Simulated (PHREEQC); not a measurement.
Part of a PHREEQC output (ion-association model, wateq4f.dat) (species under 1e-09 mol/kgw left out):

```
Initial solution 1.

-----------------------------Solution composition------------------------------

	Elements           Molality       Moles

	Ca                6.500e-02   6.500e-02
	Cl                1.300e-01   1.300e-01
	N(-3)             2.000e-04   2.000e-04
	Se(6)             3.300e-03   3.300e-03

----------------------------Description of solution----------------------------

                                       pH  =   2.364      Charge balance
                                       pe  =   4.000
                        Activity of water  =   0.997
                 Ionic strength (mol/kgw)  =   2.033e-01
                       Mass of water (kg)  =   1.000e+00
                 Total alkalinity (eq/kg)  =  -6.400e-03
                       Temperature (°C)  =  92.00
                  Electrical balance (eq)  =   8.413e-17
 Percent error, 100*(Cat-|An|)/(Cat+|An|)  =   0.00
                               Iterations  =   9
                                  Total H  = 1.110196e+02
                                  Total O  = 5.551942e+01

----------------------------Distribution of species----------------------------

                                               Log       Log       Log    mole V
   Species          Molality    Activity  Molality  Activity     Gamma  cm³/mol

   H+              5.586e-03   4.323e-03    -2.253    -2.364    -0.111      0.00
   H2O             5.551e+01   9.965e-01     1.744    -0.002     0.000     18.69
Ca            6.500e-02
   Ca+2            6.500e-02   1.764e-02    -1.187    -1.753    -0.566     (0)
Cl            1.300e-01
   Cl-             1.300e-01   8.801e-02    -0.886    -1.055    -0.169     (0)
N(-3)         2.000e-04
   NH4+            2.000e-04   1.426e-04    -3.699    -3.846    -0.147     (0)
Se(6)         3.300e-03
   SeO4-2          2.486e-03   6.425e-04    -2.605    -3.192    -0.588     (0)
   HSeO4-          8.145e-04   5.808e-04    -3.089    -3.236    -0.147     (0)

------------------------------Saturation indices-------------------------------

  Phase               SI** log IAP   log K(365 K,   1 atm)

  H2(g)           -12.73    -16.12   -3.39  H2
  H2O(g)           -0.10     -0.00    0.09  H2O
  NH3(g)           -9.73     -9.06    0.67  NH3
  O2(g)           -39.38    -42.50   -3.11  O2
  Portlandite     -15.66      2.97   18.63  Ca(OH)2

**For a gas, SI = log10(fugacity). Fugacity = pressure * phi / 1 atm.
  For ideal gases, phi = 1.
```

Problem. What share of the Se does its main species hold, and what mean charge does dissolved Se carry?

Solution. SeO4-2 holds 75 % of the Se; over all its species the charge per Se is -1.75.

No solid was allowed to form. Species that the database lacks are ignored. Constants without temperature data keep their 25 °C values here. Rows of some solids may be left out of the saturation table. The pe isn't typed and stays at its default of 4, so the indices of metals, sulfur and redox gases mean little. Solids whose constants lack an enthalpy keep their 25 °C log K in the table.
